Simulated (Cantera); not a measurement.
Charge: 1 mol SF6, 0.53 mol O2, 0.92 mol N2, 0.15 mol H2O, held at 502 °C and 0.0100 bar.

These are equilibrium values from Cantera (NASA tables, ideal gas, pure condensed phases), not measurements of a reactor. Candidate condensed phases: H2O, H2SO4, S; 62 gas species. The numbers say what is thermodynamically allowed, not how fast it happens.

**Question.** What is the equilibrium state?

**Answer.** x(SF6): 0.336
x(N2): 0.335
x(O2): 0.193
x(HF): 0.109
x(SO2F2): 0.0273
x(F): 1.13e-6
gas amount: 2.750 mol
log10 activity of S(l) (absent): -31.97
log10 activity of H2SO4(l) (absent): -35.60
